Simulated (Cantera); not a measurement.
Standard-state values (1 bar) from the NASA 1993 polynomials, evaluated with Cantera. Values are per mole of reaction as written; species without (g) are pure solids or liquids, kept so even where they would boil at 1 bar. NbO: taken at fixed stoichiometry.

2 NH₃(g) + 4 NbO = 2 NO₂(g) + 4 Nb + 3 H₂(g)

| T (K) | ΔH° (kJ) | ΔS° (J/K) | ΔG° (kJ) | log10 K | condensed phases |
|---|---|---|---|---|---|
| 300 | 1838.9 | 448.7 | 1704.3 | -296.75 | NbO(s), Nb(s) |
| 2175 | ? | ? | ? | ? | NbO(s), Nb(s) |
| 2225 | ? | ? | ? | ? | NbO(l), Nb(s) |
| 2275 | 1466.9 | 283.8 | 821.2 | -18.85 | NbO(l), Nb(s) |
| 2325 | ? | ? | ? | ? | NbO(l), Nb(s) |
| 2375 | 1463.8 | 282.5 | 792.9 | -17.44 | NbO(l), Nb(s) |
| 2425 | ? | ? | ? | ? | NbO(l), Nb(s) |
| 2475 | 1461.2 | 281.4 | 764.7 | -16.14 | NbO(l), Nb(s) |

### Question
What belongs in the gaps?

### Answer

- 2175, ΔH° (kJ): 1811.8
- 2175, ΔS° (J/K): 439.9
- 2175, ΔG° (kJ): 855.0
- 2175, log10 K: -20.53
- 2225, ΔH° (kJ): 1468.6
- 2225, ΔS° (J/K): 284.6
- 2225, ΔG° (kJ): 835.4
- 2225, log10 K: -19.61
- 2325, ΔH° (kJ): 1465.3
- 2325, ΔS° (J/K): 283.1
- 2325, ΔG° (kJ): 807.0
- 2325, log10 K: -18.13
- 2425, ΔH° (kJ): 1462.5
- 2425, ΔS° (J/K): 281.9
- 2425, ΔG° (kJ): 778.8
- 2425, log10 K: -16.77
